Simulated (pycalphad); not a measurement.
All values are pycalphad results on the COST 507 light-alloy database (1999) (1 atm), not direct measurements. The data set is of 1999 and partly superseded. Amounts are mole fractions of atoms.

Question: Give the equilibrium state of Si-16.71Mn (at.%) at 577 °C.

Answer: DIAMOND_A4, fraction 0.544, with no Mn at.%; MN11SI19, fraction 0.456, with 36.7 Mn at.%.

Question: Give the equilibrium state of Si-16.71Mn (at.%) at 1177 °C.

Answer: 
```
T = 1450.00 K, P = 101325 Pa, N = 1 mol of atoms
G = -69864 J/mol, H = 39560 J/mol, S = 75.47 J/(mol K)  (SER reference)
chemical potentials (J/mol): Si -54069, Mn -148593
phase             fraction      x(Si)      x(Mn)
LIQUID              0.5467     0.6944     0.3056
DIAMOND_A4          0.4533     1.0000       none
```

Database names, with the compositions (at.%) that they take in these runs: MN11SI19: Si 63 Mn 37. DIAMOND_A4 is diamond (Si). An entry "none" or "no" means that the model of the phase leaves that element out.
